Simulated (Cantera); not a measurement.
Feed: 1 mol SiC, 0.0053 mol O2, 9.3 mol N2.

Cantera equilibrium calculation (NASA polynomials, part measured and part estimated; ideal gas, pure solids and liquids). Candidate condensed phases: C, Si, SiC, SiO2, Si2N2O, Si3N4; 34 gas species. Mutual solubility and eutectic melting of coexisting phases are not modelled. Kinetics and transport are ignored.

**Question.** What condenses at these points (T in K, P in Pa): (2098, 0.50); (2198, 0.50); (1948, 320); (1748, 0.10); (1848, 7900); (1698, 200000); (1998, 320); (1948, 1000000)?

**Answer.** 
```csv
T (K),P in Pa,condensed phases,Si condensed (%)
2098,0.50,C,0.0
2198,0.50,C,0.0
1948,320,SiC,99.0
1748,0.10,C + SiC,73.0
1848,7900,SiC,99.5
1698,200000,C + Si2N2O + Si3N4,100.0
1998,320,SiC,98.9
1948,1000000,C + Si3N4,100.0
```
